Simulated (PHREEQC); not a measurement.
Metal-bearing waste water

Dissolve 0.0068 mol/kgw MnSO4, 0.0034 mol/kgw H3AsO4 and 0.00074 mol/kgw NaHCO3 at 75 °C. Closed to the air; pH follows from the charge balance.

All values are PHREEQC results (ion-association model, wateq4f.dat), not measurements.

Each row changes one thing in this solution. No solid was allowed to form.

```csv
case,pH,ionic strength (mol/kgw),H2AsO4- (mol/kgw),H3AsO4 (mol/kgw),HCO3- (mol/kgw),HAsO4-2 (mol/kgw),SI of Nahcolite (NaHCO3),SI of Natron (Na2CO3:10H2O)
as made,3.00,0.0194,0.00271,0.000693,4.10e-7,3.57e-7,-9.49,-20.32
MnSO4 left out,(withheld),0.00237,0.00237,0.00103,2.43e-7,1.53e-7,-9.64,-20.61
NaHCO3 from 0.00074 to 7.4e-05 mol/kgw,2.89,0.0191,0.00256,0.000842,3.19e-8,2.62e-7,-11.60,-23.54
MnSO4 from 0.0068 to 0.0102 mol/kgw,3.05,0.0264,0.00278,0.000622,4.68e-7,4.35e-7,-9.46,-20.25
temperature from 75 to 55 °C,2.93,0.0208,0.00270,0.000700,3.80e-7,2.82e-7,-9.38,(withheld)
MnSO4 from 0.0068 to 0.00136 mol/kgw,2.88,0.00655,0.00249,0.000907,2.90e-7,2.07e-7,-9.59,-20.52
```

Problem. Some entries are withheld; supply them.

Solution. 
- MnSO4 left out, pH: 2.81
- temperature from 75 to 55 °C, SI of Natron (Na2CO3:10H2O): -19.85

Constants without temperature data keep their 25 °C values here. The database has no arsenate complexes of Mn.
